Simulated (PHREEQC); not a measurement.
PHREEQC input (ion-association model, wateq4f.dat):

```
SOLUTION 1
  temp 70
  units mol/kgw
  pH 7 charge
  Se(4) 0.00065
  Na 0.087
  Cl 0.001
END
```

Output:

```
Initial solution 1.

-----------------------------Solution composition------------------------------

	Elements           Molality       Moles

	Cl                1.000e-03   1.000e-03
	Na                8.700e-02   8.700e-02
	Se(4)             6.500e-04   6.500e-04

----------------------------Description of solution----------------------------

                                       pH  =  11.619      Charge balance
                                       pe  =   4.000
                        Activity of water  =   0.997
                 Ionic strength (mol/kgw)  =   8.765e-02
                       Mass of water (kg)  =   1.000e+00
                 Total alkalinity (eq/kg)  =   8.470e-02
                       Temperature (°C)  =  70.00
                  Electrical balance (eq)  =   1.171e-16
 Percent error, 100*(Cat-|An|)/(Cat+|An|)  =   0.00
                               Iterations  =   9
                                  Total H  = 1.110971e+02
                                  Total O  = 5.559287e+01

----------------------------Distribution of species----------------------------

                                               Log       Log       Log    mole V
   Species          Molality    Activity  Molality  Activity     Gamma  cm³/mol

   OH-             8.470e-02   6.388e-02    -1.072    -1.195    -0.123     (0)
   H+              2.941e-12   2.406e-12   -11.532   -11.619    -0.087      0.00
   H2O             5.551e+01   9.971e-01     1.744    -0.001     0.000     18.43
Cl            1.000e-03
   Cl-             1.000e-03   7.565e-04    -3.000    -3.121    -0.121     (0)
H(0)          5.442e-35
   H2              2.721e-35   2.777e-35   -34.565   -34.556     0.009     (0)
Na            8.700e-02
   Na+             8.700e-02   6.729e-02    -1.060    -1.172    -0.112     (0)
O(0)          4.373e-11
   O2              2.187e-11   2.231e-11   -10.660   -10.651     0.009     (0)
Se(4)         6.500e-04
   SeO3-2          6.498e-04   2.299e-04    -3.187    -3.638    -0.451     (0)
   HSeO3-          2.268e-07   1.749e-07    -6.644    -6.757    -0.113     (0)
   H2SeO3          2.319e-16   2.367e-16   -15.635   -15.626     0.009     (0)

------------------------------Saturation indices-------------------------------

  Phase               SI** log IAP   log K(343 K,   1 atm)

  H2(g)           -31.24    -34.56   -3.32  H2
  H2O(g)           -0.50     -0.00    0.50  H2O
  Halite           -5.96     -4.29    1.67  NaCl
  O2(g)            -7.56    -10.65   -3.09  O2
  SeO2            -18.49    -26.87   -8.38  SeO2

**For a gas, SI = log10(fugacity). Fugacity = pressure * phi / 1 atm.
  For ideal gases, phi = 1.
```

Precipitation was switched off in this run. Away from 25 °C the constants follow the database's enthalpies or fits; those with neither stay at their 25 °C values. Rows of some solids may be left out of the saturation table. The pe isn't typed and stays at its default of 4, so the indices of metals, sulfur and redox gases mean little. Solids whose constants lack an enthalpy keep their 25 °C log K in the table.
